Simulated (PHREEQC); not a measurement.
Predominance of Cd at 25 °C: total Cd 5e-05 mol/kgw, Cl 0.002, in an inert sodium salt; pH is set by adding NaOH or an inert acid, and the ionic strength runs from 0.016 to 0.55 mol/kgw over the map. No CO2 enters from the air. The second axis is log10 of total C(4) in mol/kgw; Cd is present as Cd, under 0.21 atm of O2. Solids allowed: Cd(OH)2, Otavite, CdOHCl. Others were left out.  Each point names the form that holds most of the Cd.

Model: ion-association model, wateq4f.dat, run in PHREEQC.

Question: At log total C(4) = -1.33, how does the predominant form change with pH (grid from 4 to 13, step 0.56)?

Answer: Cd+2 at pH 4 to 5.12; Otavite (solid) at pH 5.69 to 11.31; Cd(OH)2 (solid) at pH 11.88 to 13.

Question: At log total C(4) = -4.33, how does the predominant form change with pH (grid from 4 to 13, step 0.56)?

Answer: Cd+2 at pH 4 to 7.38; Otavite (solid) at pH 7.94 to 10.19; Cd(OH)2 (solid) at pH 10.75 to 13.

Phases and species missing from the database can't appear, and slow reactions may keep a real system off this map.
